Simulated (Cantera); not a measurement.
Predominance diagram of Ca at 1875 K against the partial pressures of O2 and Br2 (log10, bar). Source: NASA polynomial tables (part measured, part estimated), evaluated in Cantera. Candidates: Ca(l), CaBr2(l), CaO(s). Only these pure phases compete in this equilibrium. Not in the tables: oxide halides.

**Question.** Which phase is stable at these pairs, and which metal-bearing vapour leads over it? (-0.8, -1); (-10.2, -2); (-3.4, -11); (-2.5, -3); (0, 0); (0, -8); (-5.1, -13)

**Answer.** 
```
log p(O2)  log p(Br2)     phase  chief vapour  log p (bar)
---------  ----------  --------  ------------  -----------
-0.8               -1  CaBr2(l)         CaBr2         -0.6
-10.2              -2  CaBr2(l)         CaBr2         -0.6
-3.4              -11    CaO(s)         CaBr2         -8.9
-2.5               -3    CaO(s)         CaBr2         -1.4
0                   0  CaBr2(l)         CaBr2         -0.6
0                  -8    CaO(s)         CaBr2         -7.6
-5.1              -13    CaO(s)            Ca         -9.3
```
